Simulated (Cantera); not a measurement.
Standard-state values (1 bar) from the NASA 1993 polynomials, evaluated with Cantera. Values are per mole of reaction as written; species without (g) are pure solids or liquids, kept so even where they would boil at 1 bar.

N(g) + Al(g) → AlN, with ΔH° = -1120.4 kJ and ΔS° = -297.8 J/K at 300 K.

Problem. How far is the shortcut ΔG° ≈ ΔH°(300 K) − T·ΔS°(300 K) from the full temperature-dependent value at 2273, 2323, 2373, 2423, 2473, 2523, 2573, 2623, 2673 K?

Solution. 
| T (K) | shortcut (kJ) | full (kJ) | difference (kJ) | difference in log10 K |
|---|---|---|---|---|
| 2273 | -443.5 | -446.1 | 2.6 | -0.06 |
| 2323 | -428.6 | -431.6 | 3.0 | -0.07 |
| 2373 | -413.7 | -417.0 | 3.3 | -0.07 |
| 2423 | -398.8 | -402.5 | 3.7 | -0.08 |
| 2473 | -384.0 | -388.0 | 4.0 | -0.08 |
| 2523 | -369.1 | -373.5 | 4.4 | -0.09 |
| 2573 | -354.2 | -359.0 | 4.8 | -0.10 |
| 2623 | -339.3 | -344.5 | 5.2 | -0.10 |
| 2673 | -324.4 | -330.0 | 5.6 | -0.11 |
The shortcut ignores the heat-capacity change of the reaction.
